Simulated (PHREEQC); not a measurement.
Part of a PHREEQC output (ion-association model, phreeqc.dat) (species under 1e-09 mol/kgw left out):

```
Initial solution 1.

-----------------------------Solution composition------------------------------

	Elements           Molality       Moles

	B                 3.200e-05   3.200e-05
	F                 5.101e-01   5.101e-01
	N(-3)             2.200e-01   2.200e-01
	Si                3.500e-02   3.500e-02

----------------------------Description of solution----------------------------

                                       pH  =   2.997      Charge balance
                                       pe  =   4.000
    Specific Conductance (µS/cm,  25°C)  = 17496
                        Density (g/cm³)  =   1.00401
                               Volume (L)  =   1.01074
                        Activity of water  =   0.991
                 Ionic strength (mol/kgw)  =   2.563e-01
                       Mass of water (kg)  =   1.000e+00
                 Total alkalinity (eq/kg)  =  -2.901e-01
                       Temperature (°C)  =  25.00
                  Electrical balance (eq)  =  -8.363e-14
 Percent error, 100*(Cat-|An|)/(Cat+|An|)  =  -0.00
                               Iterations  =  15
                                  Total H  = 1.120425e+02
                                  Total O  = 5.550622e+01

----------------------------Distribution of species----------------------------

                                               Log       Log       Log    mole V
   Species          Molality    Activity  Molality  Activity     Gamma  cm³/mol

   H+              1.277e-03   1.006e-03    -2.894    -2.997    -0.103      0.00
   H2O             5.551e+01   9.913e-01     1.744    -0.004     0.000     18.07
B             3.200e-05
   BF4-            3.189e-05   2.352e-05    -4.496    -4.628    -0.132     (0)
   BF3OH-          1.040e-07   7.668e-08    -6.983    -7.115    -0.132     (0)
   BF2(OH)2-       1.259e-09   9.286e-10    -8.900    -9.032    -0.132     (0)
F             5.101e-01
   F-              1.080e-01   7.419e-02    -0.966    -1.130    -0.163     -0.87
   HF              1.055e-01   1.120e-01    -0.977    -0.951     0.026     12.50
   HF2-            4.321e-02   3.187e-02    -1.364    -1.497    -0.132     22.51
   SiF6-2          3.500e-02   9.554e-03    -1.456    -2.020    -0.564     44.36
   BF4-            3.189e-05   2.352e-05    -4.496    -4.628    -0.132     (0)
   BF3OH-          1.040e-07   7.668e-08    -6.983    -7.115    -0.132     (0)
   BF2(OH)2-       1.259e-09   9.286e-10    -8.900    -9.032    -0.132     (0)
N(-3)         2.200e-01
   NH4+            2.200e-01   1.446e-01    -0.658    -0.840    -0.182     18.28
   NH3             7.718e-08   8.187e-08    -7.112    -7.087     0.026     24.42
Si            3.500e-02
   SiF6-2          3.500e-02   9.554e-03    -1.456    -2.020    -0.564     44.36

------------------------------Saturation indices-------------------------------

  Phase               SI** log IAP   log K(298 K,   1 atm)

  Chalcedony       -9.89    -13.44   -3.55  SiO2
  H2(g)           -14.04    -17.14   -3.10  H2
  H2O(g)           -1.51     -0.00    1.50  H2O
  NH3(g)           -8.88     -7.09    1.80  NH3
  O2(g)           -55.21    -58.10   -2.89  O2
  Quartz           -9.46    -13.44   -3.98  SiO2
  SiO2(a)         -10.73    -13.44   -2.71  SiO2

**For a gas, SI = log10(fugacity). Fugacity = pressure * phi / 1 atm.
  For ideal gases, phi = 1.
```

Task: What share of the F does its main species hold, and what mean charge does dissolved F carry?

Result: SiF6-2 holds 41 % of the F; over all its species the charge per F is -0.43.

Precipitation was switched off in this run. SiF6-2 is the database's only silicon fluoride. Real BF4- forms and hydrolyses slowly; the run takes it at equilibrium. Rows of some solids may be left out of the saturation table. The pe isn't typed and stays at its default of 4, so the indices of metals, sulfur and redox gases mean little. The printed conductance leaves out ions that have no diffusion coefficient in the database.
